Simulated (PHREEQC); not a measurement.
TMAH is added in steps, without added water, to 1 kg of water holding 89 mmol/kgw H2SO4, 0.38 mmol/kgw H4SiO4 and 0.031 mmol/kgw CuSO4, at 20 °C. Oxygen is held at 0.21 atm. CO2 from the air is kept out. Only these solids could form: Cu(OH)2, Brochantite, Antlerite, SiO2(a), Chalcanthite.

Base run: PHREEQC, ion-association model, wateq4f.dat. Each further column changes one thing. The table gives pH.

| TMAH added (mol) | base | diluted 5-fold with water | H2SO4 left out | temperature from 20 to 15 °C | no solid may form |
|---|---|---|---|---|---|
| 0 | 1.05 | 1.65 | 5.93 | 1.05 | 1.05 |
| 0.01583 | 1.11 | 1.94 | 12.30 | 1.10 | 1.11 |
| 0.03167 | 1.18 | 2.70 | 12.59 | 1.17 | 1.18 |
| 0.05542 | 1.29 | 12.36 | 12.81 | 1.28 | 1.29 |
| 0.07125 | 1.38 | 12.61 | 12.91 | 1.36 | 1.38 |
| 0.08708 | 1.47 | 12.76 | 12.99 | 1.46 | 1.47 |
| 0.1029 | 1.59 | 12.87 | 13.06 | 1.57 | 1.59 |
| 0.1187 | 1.73 | 12.96 | 13.12 | 1.70 | 1.73 |
| 0.1346 | 1.89 | 13.03 | 13.17 | 1.87 | 1.89 |
| 0.1583 | 2.29 | 13.12 | 13.23 | 2.26 | 2.29 |
| 0.1742 | 3.03 | 13.16 | 13.27 | 3.00 | 3.03 |
| 0.19 | 12.06 | 13.21 | 13.30 | 12.24 | 12.06 |

(CH3)4N+ isn't in the database: it is added as a free cation with an ion size of 4 Å. The database's constant for dissolved Cu(OH)2 is higher than later reviews accept. In at least one series the solution becomes supersaturated in solids that the run did not let form, among them Cu(OH)2.
